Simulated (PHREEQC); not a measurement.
PHREEQC input (ion-association model, wateq4f.dat):

```
SOLUTION 1
  temp 90
  units mmol/kgw
  pH 7 charge
  S(6) 0.0162
  Ag 0.0324
  N(5) 34
END
```

Output (species under 1e-08 mol/kgw left out):

```
Initial solution 1.

-----------------------------Solution composition------------------------------

	Elements           Molality       Moles

	Ag                3.240e-05   3.240e-05
	N(5)              3.400e-02   3.400e-02
	S(6)              1.620e-05   1.620e-05

----------------------------Description of solution----------------------------

                                       pH  =   1.538      Charge balance
                                       pe  =   4.000
                        Activity of water  =   0.999
                 Ionic strength (mol/kgw)  =   3.402e-02
                       Mass of water (kg)  =   1.000e+00
                 Total alkalinity (eq/kg)  =  -3.400e-02
                       Temperature (°C)  =  90.00
                  Electrical balance (eq)  =  -1.246e-17
 Percent error, 100*(Cat-|An|)/(Cat+|An|)  =  -0.00
                               Iterations  =  10
                                  Total H  = 1.110464e+02
                                  Total O  = 5.560828e+01

----------------------------Distribution of species----------------------------

                                               Log       Log       Log    mole V
   Species          Molality    Activity  Molality  Activity     Gamma  cm³/mol

   H+              3.399e-02   2.899e-02    -1.469    -1.538    -0.069      0.00
   H2O             5.551e+01   9.988e-01     1.744    -0.001     0.000     18.66
Ag            3.240e-05
   Ag+             3.203e-05   2.633e-05    -4.494    -4.580    -0.085     (0)
   AgNO3           3.695e-07   3.724e-07    -6.432    -6.429     0.003     (0)
N(5)          3.400e-02
   NO3-            3.400e-02   2.758e-02    -1.469    -1.559    -0.091     (0)
   AgNO3           3.695e-07   3.724e-07    -6.432    -6.429     0.003     (0)
S(6)          1.620e-05
   HSO4-           1.454e-05   1.198e-05    -4.837    -4.922    -0.084     (0)
   SO4-2           1.659e-06   7.760e-07    -5.780    -6.110    -0.330     (0)

------------------------------Saturation indices-------------------------------

  Phase               SI** log IAP   log K(363 K,   1 atm)

  Ag2O            -17.30     -6.08   11.21  Ag2O
  AgMetal           1.62     -8.58  -10.20  Ag
  H2(g)           -11.08    -14.46   -3.38  H2
  H2O(g)           -0.13     -0.00    0.13  H2O
  O2(g)           -43.13    -46.25   -3.11  O2

**For a gas, SI = log10(fugacity). Fugacity = pressure * phi / 1 atm.
  For ideal gases, phi = 1.
```

Precipitation was switched off in this run. At this temperature some constants are extrapolated from 25 °C, and those without enthalpy data are left unchanged. Rows of some solids may be left out of the saturation table. The pe isn't typed and stays at its default of 4, so the indices of metals, sulfur and redox gases mean little. Solids whose constants lack an enthalpy keep their 25 °C log K in the table.
